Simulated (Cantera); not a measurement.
Adiabatic ignition

An adiabatic, constant-pressure homogeneous reactor starts with C2H4 : O2 : N2 = 1 : 4.69 : 17.6 (molar parts), equivalence ratio 0.64, at 1048 K and 20000 Pa.

Model: GRI-Mech 3.0 (53 species, 325 reactions), integrated in Cantera. GRI-Mech 3.0 was tuned for natural gas; its chemistry of ethylene as a main component is partial and can be far from experiment.

```
t (s)     T (K)  x C2H4    x O2     x N2O   x C2H6     x HO2      x CO      x H2
--------  -----  ------  ------  --------  -------  --------  --------  --------
1.00e-5    1048  0.0429   0.201    <1e-12   <1e-12    <1e-12    <1e-12  2.18e-11
2.39e-5    1048  0.0429   0.201    <1e-12   <1e-12    <1e-12    <1e-12  5.22e-11
5.72e-5    1048  0.0429   0.201    <1e-12   <1e-12    <1e-12    <1e-12  1.25e-10
0.000137   1048  0.0429   0.201    <1e-12   <1e-12    <1e-12    <1e-12  2.99e-10
0.000327   1048  0.0429   0.201    <1e-12   <1e-12    <1e-12    <1e-12  7.14e-10
0.000782   1048  0.0429   0.201    <1e-12   <1e-12  1.34e-12  1.11e-12   1.71e-9
0.00187    1048  0.0429   0.201    <1e-12   <1e-12  1.17e-11  9.62e-12   4.09e-9
0.00447    1048  0.0429   0.201    <1e-12   <1e-12  6.77e-10  5.60e-10   9.86e-9
0.0107     1054  0.0421   0.200  8.10e-12  4.76e-6  0.000304  0.000561  0.000115
0.0256     2340  <1e-12  0.0735   1.82e-7   <1e-12   2.35e-6    0.0113   0.00207
0.0612     2353  <1e-12  0.0721   2.05e-7   <1e-12   2.52e-6    0.0101   0.00183
0.146      2349  <1e-12  0.0704   2.17e-7   <1e-12   2.45e-6   0.00997   0.00181
0.350      2345  <1e-12  0.0692   2.29e-7   <1e-12   2.40e-6   0.00986   0.00179
0.836      2345  <1e-12  0.0690   2.31e-7   <1e-12   2.39e-6   0.00985   0.00179
2.00       2345  <1e-12  0.0690   2.31e-7   <1e-12   2.39e-6   0.00985   0.00179
```
x: mole fraction; the columns are a selection and need not sum to one.

```json
{
  "time_of_steepest_temperature_rise": "11.3 ms",
  "temperature at 2.00 s": "2345 K",
  "equilibrium_temperature": "2345 K",
  "x(C2H4) at 2.00 s": "<1e-12 (gas-phase equilibrium <1e-12)",
  "x(O2) at 2.00 s": "0.0690 (gas-phase equilibrium 0.0690)",
  "x(N2O) at 2.00 s": "2.31e-7 (gas-phase equilibrium 2.31e-7)"
}
```
